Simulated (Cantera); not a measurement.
## Reactions in the system C-K-O

Cantera with NASA thermochemical tables; ideal gases at 1 bar, condensed phases pure. Values are per mole of reaction as written; species without (g) are pure solids or liquids, kept so even where they would boil at 1 bar.

K2CO3 → 2 O(g) + 2 K + CO(g)

```csv
T (K),ΔH° (kJ),ΔS° (J/K),ΔG° (kJ),log10 K,condensed phases
300,1538.0,493.7,1389.9,-242.00,"K2CO3(s), K(s)"
450,1544.3,512.0,1313.9,-152.51,"K2CO3(s), K(l)"
650,1541.9,507.9,1211.7,-97.38,"K2CO3(s), K(l)"
850,1535.5,499.4,1111.0,-68.27,"K2CO3(s), K(l)"
1050,1525.8,489.2,1012.1,-50.35,"K2CO3(s), K(l)"
1250,1485.5,454.7,917.1,-38.32,"K2CO3(l), K(l)"
```

2 K + CO2(g) + O(g) → K2CO3

| T (K) | ΔH° (kJ) | ΔS° (J/K) | ΔG° (kJ) | log10 K | condensed phases |
|---|---|---|---|---|---|
| 300 | -1005.9 | -348.7 | -901.3 | 156.92 | K(s), K2CO3(s) |
| 450 | -1010.5 | -362.6 | -847.3 | 98.35 | K(l), K2CO3(s) |
| 650 | -1007.0 | -356.5 | -775.3 | 62.30 | K(l), K2CO3(s) |
| 850 | -1000.2 | -347.4 | -704.9 | 43.32 | K(l), K2CO3(s) |
| 1050 | -990.5 | -337.2 | -636.4 | 31.66 | K(l), K2CO3(s) |
| 1250 | -950.5 | -302.9 | -571.9 | 23.90 | K(l), K2CO3(l) |
